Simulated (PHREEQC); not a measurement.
Part of a PHREEQC output (ion-association model, wateq4f.dat) (species under 1e-09 mol/kgw left out):

```
Initial solution 1.

-----------------------------Solution composition------------------------------

	Elements           Molality       Moles

	C(4)              3.909e-02   3.909e-02  Equilibrium with CO2(g)
	Cl                9.200e-04   9.200e-04
	Li                9.200e-04   9.200e-04
	S(6)              4.300e-03   4.300e-03

----------------------------Description of solution----------------------------

                                       pH  =   2.176      Charge balance
                                       pe  =   4.000
                        Activity of water  =   0.999
                 Ionic strength (mol/kgw)  =   1.125e-02
                       Mass of water (kg)  =   1.000e+00
                 Total alkalinity (eq/kg)  =  -8.600e-03
                       Total CO2 (mol/kg)  =   3.909e-02
                       Temperature (°C)  =  20.00
                  Electrical balance (eq)  =  -2.429e-16
 Percent error, 100*(Cat-|An|)/(Cat+|An|)  =  -0.00
                               Iterations  =  12
                                  Total H  = 1.110210e+02
                                  Total O  = 5.560159e+01

----------------------------Distribution of species----------------------------

                                               Log       Log       Log    mole V
   Species          Molality    Activity  Molality  Activity     Gamma  cm³/mol

   H+              7.323e-03   6.665e-03    -2.135    -2.176    -0.041      0.00
   H2O             5.551e+01   9.991e-01     1.744    -0.000     0.000     18.05
C(4)          3.909e-02
   CO2             3.908e-02   3.919e-02    -1.408    -1.407     0.001     (0)
   HCO3-           2.705e-06   2.438e-06    -5.568    -5.613    -0.045     (0)
Cl            9.200e-04
   Cl-             9.200e-04   8.244e-04    -3.036    -3.084    -0.048     (0)
Li            9.200e-04
   Li+             9.121e-04   8.235e-04    -3.040    -3.084    -0.044     (0)
   LiSO4-          7.889e-06   7.101e-06    -5.103    -5.149    -0.046     (0)
S(6)          4.300e-03
   SO4-2           3.012e-03   1.975e-03    -2.521    -2.704    -0.183     (0)
   HSO4-           1.280e-03   1.150e-03    -2.893    -2.939    -0.046     (0)
   LiSO4-          7.889e-06   7.101e-06    -5.103    -5.149    -0.046     (0)

------------------------------Saturation indices-------------------------------

  Phase               SI** log IAP   log K(293 K,   1 atm)

  CO2(g)            0.00     -1.41   -1.41  CO2
  H2(g)           -12.35    -15.48   -3.13  H2
  H2O(g)           -1.64     -0.00    1.64  H2O
  O2(g)           -60.21    -63.06   -2.85  O2

**For a gas, SI = log10(fugacity). Fugacity = pressure * phi / 1 atm.
  For ideal gases, phi = 1.
```

Task: What share of the S does its main species hold, and what mean charge does dissolved S carry?

Result: SO4-2 holds 70 % of the S; over all its species the charge per S is -1.70.

This is a speciation only: nothing precipitates in the calculation. Rows of some solids may be left out of the saturation table. The pe isn't typed and stays at its default of 4, so the indices of metals, sulfur and redox gases mean little.
